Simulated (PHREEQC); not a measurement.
A made-up water analysis in mmol/kgw, 25 °C, pH 3.17, pe 11.4:

```tsv
constituent	mmol/kgw
Na	78.4
K	7.65
Ca	21.2
Mg	4.99
Cl	56
S(6)	45.7
Ba	0.02
Ni	0.0199
Zn	0.13
Cu(2)	0.427
Pb	2.23
Fe(3)	0.221
```

Valence states are taken as typed.

Model: ion-association model, wateq4f.dat, run in PHREEQC.

```yaml
ionic_strength: 0.165 mol/kgw
total_alkalinity: -2.09 meq/kg
charge_balance_error: -0.4 %
```

```
species  molality  activity   log γ
-------  --------  --------  ------
Na+        0.0750    0.0565  -0.123
Cl-        0.0555    0.0403  -0.139
SO4-2      0.0292   0.00916  -0.504
Ca+2       0.0132   0.00449  -0.470
CaSO4     0.00790   0.00821   0.016
K+        0.00721   0.00524  -0.139
NaSO4-    0.00342   0.00259  -0.120
```

No solid was allowed to form. The solution is supersaturated, for example in Barite, Anglesite, so a real one may precipitate; this is no full list.
